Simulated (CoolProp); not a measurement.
A single-stage vapour-compression cycle with R1234ze(E): evaporating at 237.15 K (dew point), condensing at 303.15 K (bubble point), superheat 2 K, subcooling 8 K, compressor efficiency 0.65, no pressure losses. Each further row changes one setting.

The numbers come from the reference Helmholtz-energy equation of state, Thol 2016 in CoolProp.

| case | cooling COP | pressure ratio | discharge temperature (K) | refrigerating effect (kJ/kg) | volumetric capacity (kJ/m³) |
|---|---|---|---|---|---|
| as stated | 1.80 | 12.8 | 332.3 | 131 | 348 |
| evaporating temperature 242.15 K | 2.05 | 9.94 | 328.9 | 134 | 451 |
| condensing temperature 298.15 K | 2.02 | 11.0 | 326.5 | 138 | 366 |
| subcooling 13 K | 1.90 | 12.8 | 332.3 | 138 | 366 |
| superheat 12 K | 1.83 | 12.8 | 343.6 | 139 | 353 |
| compressor efficiency 0.55 | 1.53 | 12.8 | 345.4 | 131 | 348 |
